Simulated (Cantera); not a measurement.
## Thermodynamics of silicon carbide growth, feed SiH4 + CH4 + H2

Charge: 1 mol SiH4, a varied amount of CH4, 64 mol H2, held at 27000 Pa.

Equilibrium computed with Cantera from the NASA thermochemical tables; the gas is ideal and each condensed phase is pure. Candidate condensed phases: C, C6H6, C7H8, C8H18, Si, SiC; 87 gas species. Mutual solubility and eutectic melting of coexisting phases are not modelled. Rates play no part.

Question: Map the stable condensed phases over T = 1000, 1025, 1050, 1075, 1100, 1125, 1150, 1175, 1200, 1225, 1250 K and n(CH4) in mol = 0.24, 0.39, 0.54, 0.7, 0.85, 1, 1.2, 1.3, 1.5, 1.6, 1.8.

Answer: 
```
T in K \ n(CH4) in mol
         0.24 0.39 0.54  0.7 0.85    1  1.2  1.3  1.5  1.6  1.8
   1250     A    A    A    A    A    A    B    C    C    C    C
   1225     A    A    A    A    A    A    B    C    C    C    C
   1200     A    A    A    A    A    A    B    C    C    C    C
   1175     A    A    A    A    A    A    B    B    C    C    C
   1150     A    A    A    A    A    A    B    B    C    C    C
   1125     A    A    A    A    A    A    B    B    B    C    C
   1100     A    A    A    A    A    A    B    B    B    B    C
   1075     A    A    A    A    A    A    B    B    B    B    B
   1050     A    A    A    A    A    A    B    B    B    B    B
   1025     A    A    A    A    A    A    B    B    B    B    B
   1000     A    A    A    A    A    A    B    B    B    B    B
```
A: Si + SiC; B: SiC; C: C + SiC.
